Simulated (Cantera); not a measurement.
Predominance diagram of B at 1152 °C against the partial pressures of O₂ and N₂ (log10, bar). Cantera with NASA thermochemical tables; ideal gases at 1 bar, condensed phases pure. Candidates: B(s), BN(s), B₂O₃(l). Only these pure phases compete in this equilibrium. 

Task: Which phase is stable at these pairs, and which metal-bearing vapour leads over it? (-14.5, -10); (-1.8, -5); (-19.9, -9); (-1.8, -1); (-1.8, -4); (-29, -11); (-16.3, -1)

Result: 
```
log p(O₂)  log p(N₂)    phase  chief vapour  log p (bar)
---------  ---------  -------  ------------  -----------
-14.5            -10  B₂O₃(l)          B₂O₃         -5.4
-1.8              -5  B₂O₃(l)          B₂O₃         -5.4
-19.9             -9  B₂O₃(l)          B₂O₃         -5.4
-1.8              -1  B₂O₃(l)          B₂O₃         -5.4
-1.8              -4  B₂O₃(l)          B₂O₃         -5.4
-29              -11     B(s)            BO         -9.7
-16.3             -1  B₂O₃(l)          B₂O₃         -5.4
```
